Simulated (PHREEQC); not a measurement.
Dissolve 1.1 mmol/kgw HF, 0.69 mmol/kgw NaF, 0.68 mmol/kgw H2SiF6 and 8.3 mmol/kgw H3PO4 at 25 °C. Closed to the air; pH follows from the charge balance.

Computed with PHREEQC (ion-association model, phreeqc.dat).

Task: Give the saturation index SI = log(IAP/K) of Quartz (SiO2), SiO2(a) (SiO2), Chalcedony (SiO2), before anything precipitates. Which could form?

Result: Quartz +0.29; SiO2(a) -0.98; Chalcedony -0.14. Supersaturated: Quartz. (pH 2.29.)

SiF6-2 is the database's only silicon fluoride.
